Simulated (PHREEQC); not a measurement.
Solution (25 °C): 0.11 mol/kgw HNO3, 5e-05 mol/kgw FeCl3 and 0.25 mol/kgw MgCl2. Closed to the air; pH follows from the charge balance.

Computed with PHREEQC (ion-association model, phreeqc.dat).

Question: Give the saturation index SI = log(IAP/K) of Goethite (FeOOH), Hematite (Fe2O3), before anything precipitates. Which could form?

Answer: Goethite -2.00; Hematite -1.98. All of them are undersaturated. (pH 1.08.)

Ionic strength above about 0.7 mol/kgw puts this run outside the model's range.

A positive SI says that a solid can form, not how fast.
